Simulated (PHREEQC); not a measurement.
2.5 g of hydrous ferric oxide (600 m²/g; 0.2 weak and 0.005 strong sites per Fe, Dzombak-Morel constants, diffuse double layer) in 1 kg of water with 0.1 mol/kgw of an inert sodium salt and 9.8 mmol/kgw BaCl2, at 25 °C; the pH is set by adding NaOH or the inert anion's acid. Oxygen is held at 0.21 atm. CO2 from the air is kept out. Nothing may precipitate in this run.

Base run: PHREEQC, ion-association model, wateq4f.dat. Each further column changes one thing. The table gives surface charge σ (C/m²).

```csv
pH,base,background salt from 0.1 to 0.01 mol/kgw,oxide from 2.5 to 12 g/kgw,0.0034 mol/kgw ZnSO4 added
3,0.365,0.355,0.365,0.110
3.38,0.358,0.338,0.359,0.109
3.75,0.344,0.310,0.346,0.108
4.5,0.285,0.228,0.288,0.104
4.88,0.242,0.184,0.245,0.098
5.25,0.199,0.145,0.201,0.091
5.62,0.159,0.112,0.160,0.082
6.38,0.093,0.061,0.093,0.070
6.75,0.068,0.044,0.068,0.070
7.12,0.047,0.030,0.047,0.071
7.5,0.029,0.018,0.029,0.072
8.25,0.000,0.001,0.000,0.069
8.62,-0.009,-0.004,-0.010,0.064
9,-0.015,-0.007,-0.018,0.055
```

The oxide is taken as insoluble; below pH 4 it would dissolve. In at least one series the solution becomes supersaturated in solids that the run did not let form, among them Barite, Zn(OH)2-e, Zn4(OH)6SO4, Zn5(OH)8Cl2.
